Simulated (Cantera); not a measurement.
Cantera run:

```python
import numpy as np
import cantera as ct

gas_names = """
    O2 S2
""".split()
cond_names = """
    Fe(L) FeO(L) FeS(L) Fe3O4(s)
""".split()


# ... load() reads the species with a 1 bar reference pressure and builds the phases ...
species = {s.name: s for s in load("nasa_gas.yaml", gas_names) + load("nasa_condensed.yaml", cond_names)}
T = 1850
g = {n: (s.thermo.h(T) - T * s.thermo.s(T)) / (ct.gas_constant * T * np.log(10)) for n, s in species.items()}
valid = cond_names  # the entries whose range holds T


def stable(la, lb):
    # potentials (over RT ln 10) of the two non-metals from log10 p(O2) and log10 p(S2) in bar
    mu = {}
    mu["O"] = (g["O2"] + la) / 2
    mu["S"] = (g["S2"] + lb) / 2
    cost = {}
    for n in valid:
        c = species[n].composition
        cost[n] = (g[n] - sum(c.get(e, 0) * m for e, m in mu.items())) / c["Fe"]
    return min(cost, key=cost.get)


results = []
for lb in [1, -0.1, -1.2, -2.3, -3.4, -4.6, -5.7, -6.8, -7.9, -9]:
    row = [stable(la, lb) for la in [-14, -13.3, -12.6, -11.9, -11.1, -10.4, -9.7, -9, -8.3, -7.6, -6.9, -6.1, -5.4, -4.7, -4, -3.3, -2.6, -1.9, -1.1, -0.4, 0.3, 1]]
    results.append(row)
    print(f"{lb:6.1f}  " + " ".join(f"{valid.index(n):x}" for n in row))
print("key: " + ", ".join(f"{i:x} {n}" for i, n in enumerate(valid)))
```

Output:

```
   1.0  2 2 2 2 2 2 2 2 2 2 2 2 2 2 1 3 3 3 3 3 3 3
  -0.1  2 2 2 2 2 2 2 2 2 2 2 2 1 1 1 3 3 3 3 3 3 3
  -1.2  2 2 2 2 2 2 2 2 2 2 2 1 1 1 1 3 3 3 3 3 3 3
  -2.3  2 2 2 2 2 2 2 2 2 1 1 1 1 1 1 3 3 3 3 3 3 3
  -3.4  0 0 0 0 0 0 0 0 1 1 1 1 1 1 1 3 3 3 3 3 3 3
  -4.6  0 0 0 0 0 0 0 0 1 1 1 1 1 1 1 3 3 3 3 3 3 3
  -5.7  0 0 0 0 0 0 0 0 1 1 1 1 1 1 1 3 3 3 3 3 3 3
  -6.8  0 0 0 0 0 0 0 0 1 1 1 1 1 1 1 3 3 3 3 3 3 3
  -7.9  0 0 0 0 0 0 0 0 1 1 1 1 1 1 1 3 3 3 3 3 3 3
  -9.0  0 0 0 0 0 0 0 0 1 1 1 1 1 1 1 3 3 3 3 3 3 3
key: 0 Fe(L), 1 FeO(L), 2 FeS(L), 3 Fe3O4(s)
```

Cantera with NASA thermochemical tables; ideal gases at 1 bar, condensed phases pure. FeO, FeS: taken at fixed stoichiometry. Part of the grid cannot be reached: there another gas would pass 10 bar, or a non-metal would condense.
